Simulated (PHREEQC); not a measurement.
PHREEQC input (ion-association model, phreeqc.dat):

```
SOLUTION 1
  temp 30
  units mol/kgw
  pH 7 charge
  Br 0.28
  Cl 0.00036
  Cu(2) 0.00018
END
```

Output:

```
Initial solution 1.

-----------------------------Solution composition------------------------------

	Elements           Molality       Moles

	Br                2.800e-01   2.800e-01
	Cl                3.600e-04   3.600e-04
	Cu(2)             1.800e-04   1.800e-04

----------------------------Description of solution----------------------------

                                       pH  =   0.659      Charge balance
                                       pe  =   4.000
    Specific Conductance (µS/cm,  30°C)  = 101159
                        Density (g/cm³)  =   1.01112
                               Volume (L)  =   1.01144
                        Activity of water  =   0.990
                 Ionic strength (mol/kgw)  =   2.805e-01
                       Mass of water (kg)  =   1.000e+00
                 Total alkalinity (eq/kg)  =  -2.800e-01
                       Temperature (°C)  =  30.00
                  Electrical balance (eq)  =  -1.238e-16
 Percent error, 100*(Cat-|An|)/(Cat+|An|)  =  -0.00
                               Iterations  =  10
                                  Total H  = 1.112924e+02
                                  Total O  = 5.550622e+01

----------------------------Distribution of species----------------------------

                                               Log       Log       Log    mole V
   Species          Molality    Activity  Molality  Activity     Gamma  cm³/mol

   H+              2.800e-01   2.193e-01    -0.553    -0.659    -0.106      0.00
   OH-             9.788e-14   6.629e-14   -13.009   -13.179    -0.169     -3.15
   H2O             5.551e+01   9.905e-01     1.744    -0.004     0.000     18.09
Br            2.800e-01
   Br-             2.800e-01   1.855e-01    -0.553    -0.732    -0.179     25.21
Cl            3.600e-04
   Cl-             3.599e-04   2.478e-04    -3.444    -3.606    -0.162     18.66
   CuCl+           6.482e-08   4.479e-08    -7.188    -7.349    -0.161      0.11
   CuCl2           5.893e-12   6.286e-12   -11.230   -11.202     0.028     36.41
   CuCl3-          8.727e-18   6.031e-18   -17.059   -17.220    -0.161     (0)
   CuCl4-2         3.208e-23   8.393e-24   -22.494   -23.076    -0.582     (0)
Cu(2)         1.800e-04
   Cu+2            1.799e-04   5.278e-05    -3.745    -4.278    -0.533    -25.67
   CuCl+           6.482e-08   4.479e-08    -7.188    -7.349    -0.161      0.11
   CuCl2           5.893e-12   6.286e-12   -11.230   -11.202     0.028     36.41
   CuOH+           3.449e-12   2.383e-12   -11.462   -11.623    -0.161     (0)
   Cu(OH)2         2.108e-17   2.249e-17   -16.676   -16.648     0.028     (0)
   Cu2(OH)2+2      1.402e-17   4.050e-18   -16.853   -17.393    -0.539     (0)
   CuCl3-          8.727e-18   6.031e-18   -17.059   -17.220    -0.161     (0)
   CuCl4-2         3.208e-23   8.393e-24   -22.494   -23.076    -0.582     (0)
   Cu(OH)3-        8.347e-30   6.119e-30   -29.078   -29.213    -0.135     (0)
   Cu(OH)4-2       0.000e+00   0.000e+00   -40.719   -41.259    -0.539     (0)
H(0)          6.080e-13
   H2              3.040e-13   3.243e-13   -12.517   -12.489     0.028     28.60
O(0)          0.000e+00
   O2              0.000e+00   0.000e+00   -65.851   -65.823     0.028     30.77

------------------------------Saturation indices-------------------------------

  Phase               SI** log IAP   log K(303 K,   1 atm)

  H2(g)            -9.38    -12.49   -3.11  H2
  H2O(g)           -1.38     -0.00    1.38  H2O
  O2(g)           -62.90    -65.82   -2.93  O2

**For a gas, SI = log10(fugacity). Fugacity = pressure * phi / 1 atm.
  For ideal gases, phi = 1.
```

No solid was allowed to form. Species that the database lacks are ignored. Rows of some solids may be left out of the saturation table. The pe isn't typed and stays at its default of 4, so the indices of metals, sulfur and redox gases mean little.
